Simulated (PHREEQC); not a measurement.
PHREEQC input (ion-association model, phreeqc.dat):

```
SOLUTION 1
  temp 85
  units mg/L
  pH 1.97
  pe 9.1
  Na 305
  K 428
  Ca 182
  Mg 464
  Cl 609
  S(6) 3630 as SO4
  O(0) 6.79
  Ba 1.88
  N(5) 3.87 as NO3
  Cu(2) 26.5
END
```

Output (species under 1e-10 mol/kgw left out):

```
Initial solution 1.

-----------------------------Solution composition------------------------------

	Elements           Molality       Moles

	Ba                1.377e-05   1.377e-05
	Ca                4.567e-03   4.567e-03
	Cl                1.728e-02   1.728e-02
	Cu(2)             4.194e-04   4.194e-04
	K                 1.101e-02   1.101e-02
	Mg                1.919e-02   1.919e-02
	N(5)              6.277e-05   6.277e-05
	Na                1.334e-02   1.334e-02
	O(0)              4.268e-04   4.268e-04
	S(6)              3.800e-02   3.800e-02

----------------------------Description of solution----------------------------

                                       pH  =   1.970
                                       pe  =   9.100
    Specific Conductance (µS/cm,  85°C)  = 23446
                        Density (g/cm³)  =   0.97309
                               Volume (L)  =   1.03353
                        Activity of water  =   0.998
                 Ionic strength (mol/kgw)  =   8.015e-02
                       Mass of water (kg)  =   1.000e+00
                 Total alkalinity (eq/kg)  =  -3.198e-02
                       Temperature (°C)  =  85.00
                  Electrical balance (eq)  =   1.137e-02
 Percent error, 100*(Cat-|An|)/(Cat+|An|)  =   9.72
                               Iterations  =   8
                                  Total H  = 1.110444e+02
                                  Total O  = 5.565884e+01

---------------------------------Redox couples---------------------------------

	Redox couple             pe  Eh (volts)

	O(-2)/O(0)          14.4968      1.0302

----------------------------Distribution of species----------------------------

                                               Log       Log       Log    mole V
   Species          Molality    Activity  Molality  Activity     Gamma  cm³/mol

   H+              1.312e-02   1.072e-02    -1.882    -1.970    -0.088      0.00
   H2O             5.551e+01   9.982e-01     1.744    -0.001     0.000     18.60
Ba            1.377e-05
   Ba+2            9.213e-06   3.190e-06    -5.036    -5.496    -0.461    -10.25
   BaSO4           4.553e-06   4.638e-06    -5.342    -5.334     0.008     (0)
Ca            4.567e-03
   Ca+2            3.364e-03   1.253e-03    -2.473    -2.902    -0.429    -17.99
   CaSO4           9.229e-04   9.401e-04    -3.035    -3.027     0.008      8.71
   CaHSO4+         2.799e-04   2.154e-04    -3.553    -3.667    -0.114     (0)
Cl            1.728e-02
   Cl-             1.722e-02   1.306e-02    -1.764    -1.884    -0.120     17.52
   CuCl+           5.640e-05   4.296e-05    -4.249    -4.367    -0.118     -7.21
   CuCl2           5.077e-07   5.171e-07    -6.294    -6.286     0.008     68.41
Cu(2)         4.194e-04
   Cu+2            2.755e-04   1.059e-04    -3.560    -3.975    -0.415    -27.57
   CuSO4           8.695e-05   8.857e-05    -4.061    -4.053     0.008     17.11
   CuCl+           5.640e-05   4.296e-05    -4.249    -4.367    -0.118     -7.21
   CuCl2           5.077e-07   5.171e-07    -6.294    -6.286     0.008     68.41
   CuOH+           1.295e-10   9.865e-11    -9.888   -10.006    -0.118     (0)
K             1.101e-02
   K+              1.051e-02   7.950e-03    -1.978    -2.100    -0.121     10.28
   KSO4-           4.966e-04   3.875e-04    -3.304    -3.412    -0.108     34.15
Mg            1.919e-02
   Mg+2            9.917e-03   3.838e-03    -2.004    -2.416    -0.412    -23.33
   MgSO4           9.277e-03   9.449e-03    -2.033    -2.025     0.008      7.06
   MgOH+           1.489e-10   1.181e-10    -9.827    -9.928    -0.101     (0)
N(5)          6.277e-05
   NO3-            6.277e-05   4.685e-05    -4.202    -4.329    -0.127     32.57
Na            1.334e-02
   Na+             1.308e-02   1.013e-02    -1.883    -1.994    -0.111      0.49
   NaSO4-          2.592e-04   2.022e-04    -3.586    -3.694    -0.108     11.05
O(0)          4.268e-04
   O2              2.134e-04   2.174e-04    -3.671    -3.663     0.008     33.36
S(6)          3.800e-02
   HSO4-           1.858e-02   1.431e-02    -1.731    -1.845    -0.114     41.58
   MgSO4           9.277e-03   9.449e-03    -2.033    -2.025     0.008      7.06
   SO4-2           8.092e-03   2.901e-03    -2.092    -2.537    -0.445     16.22
   CaSO4           9.229e-04   9.401e-04    -3.035    -3.027     0.008      8.71
   KSO4-           4.966e-04   3.875e-04    -3.304    -3.412    -0.108     34.15
   CaHSO4+         2.799e-04   2.154e-04    -3.553    -3.667    -0.114     (0)
   NaSO4-          2.592e-04   2.022e-04    -3.586    -3.694    -0.108     11.05
   CuSO4           8.695e-05   8.857e-05    -4.061    -4.053     0.008     17.11
   BaSO4           4.553e-06   4.638e-06    -5.342    -5.334     0.008     (0)

------------------------------Saturation indices-------------------------------

  Phase               SI** log IAP   log K(358 K,   1 atm)

  Barite            1.46     -8.03   -9.49  BaSO4
  Gypsum           -0.67     -5.44   -4.77  CaSO4:2H2O
  H2(g)           -22.38    -25.51   -3.12  H2
  H2O(g)           -0.25     -0.00    0.25  H2O
  Halite           -5.49     -3.88    1.61  NaCl
  O2(g)            -0.55     -3.66   -3.11  O2
  Sylvite          -5.13     -3.98    1.15  KCl

**For a gas, SI = log10(fugacity). Fugacity = pressure * phi / 1 atm.
  For ideal gases, phi = 1.
```

Precipitation was switched off in this run. Examples of supersaturated solids here: Barite. Others may be too. Complexes and solids missing from the database can't appear. Constants without temperature data keep their 25 °C values here. Rows of some solids may be left out of the saturation table. Solids whose constants lack an enthalpy keep their 25 °C log K in the table.
